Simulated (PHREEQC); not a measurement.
Part of a PHREEQC output (Pitzer model, pitzer.dat) (species under 1e-09 mol/kgw left out):

```
Initial solution 1.

-----------------------------Solution composition------------------------------

	Elements           Molality       Moles

	B                 1.600e-03   1.600e-03
	K                 1.800e-02   1.800e-02
	Si                2.200e-04   2.200e-04

----------------------------Description of solution----------------------------

                                       pH  =  12.148      Charge balance
                                       pe  =   4.000
    Specific Conductance (µS/cm,  25°C)  = 4127
                        Density (g/cm³)  =   0.99806
                               Volume (L)  =   1.00307
                        Activity of water  =   0.999
                 Ionic strength (mol/kgw)  =   1.803e-02
                       Mass of water (kg)  =   1.000e+00
                 Total alkalinity (eq/kg)  =   1.800e-02
                       Temperature (°C)  =  25.00
                  Electrical balance (eq)  =   2.055e-11
 Percent error, 100*(Cat-|An|)/(Cat+|An|)  =   0.00
                               Iterations  =  13
                         Gamma iterations  =   3
                      Osmotic coefficient  =   0.96089
                         Density of water  =   0.99704
                                  Total H  = 1.110356e+02
                                  Total O  = 5.552965e+01

----------------------------Distribution of species----------------------------

                                                    MacInnes  MacInnes
                                MacInnes       Log       Log       Log    mole V
   Species          Molality    Activity  Molality  Activity     Gamma  cm³/mol

   OH-             1.615e-02   1.423e-02    -1.792    -1.847    -0.055     -3.99
   H2O             5.551e+01   9.994e-01     1.744    -0.000     0.000     18.07
B             1.600e-03
   B(OH)4-         1.598e-03   1.395e-03    -2.796    -2.855    -0.059     (0)
   B(OH)3          1.730e-06   1.721e-06    -5.762    -5.764    -0.002     39.23
K             1.800e-02
   K+              1.800e-02   1.578e-02    -1.745    -1.802    -0.057      9.10
Si            2.200e-04
   H3SiO4-         1.904e-04   1.653e-04    -3.720    -3.782    -0.061     28.07
   H2SiO4-2        2.878e-05   1.582e-05    -4.541    -4.801    -0.260     (0)
   H4SiO4          7.963e-07   7.972e-07    -6.099    -6.098     0.000     52.08

------------------------------Saturation indices-------------------------------

  Phase               SI** log IAP   log K(298 K,   1 atm)

  Boric_acid,s     -5.73     -5.76   -0.03  B(OH)3
  Chalcedony       -2.55     -6.10   -3.55  SiO2
  H2O(g)           -1.50     -0.00    1.50  H2O
  K2B4O7:4H2O     -16.27     -2.36   13.91  K2B4O7:4H2O
  KB5O8:4H2O      -23.15    -18.47    4.67  KB5O8:4H2O
  Quartz           -2.12     -6.10   -3.98  SiO2
  SiO2(a)          -3.44     -6.10   -2.66  SiO2

**For a gas, SI = log10(fugacity). Fugacity = pressure * phi / 1 atm.
  For ideal gases, phi = 1.
```

Question: What share of the Si does its main species hold, and what mean charge does dissolved Si carry?

Answer: H3SiO4- holds 87 % of the Si; over all its species the charge per Si is -1.13.

This is a speciation only: nothing precipitates in the calculation. Rows of some solids may be left out of the saturation table. The pe isn't typed and stays at its default of 4, so the indices of metals, sulfur and redox gases mean little. The printed conductance leaves out ions that have no diffusion coefficient in the database.
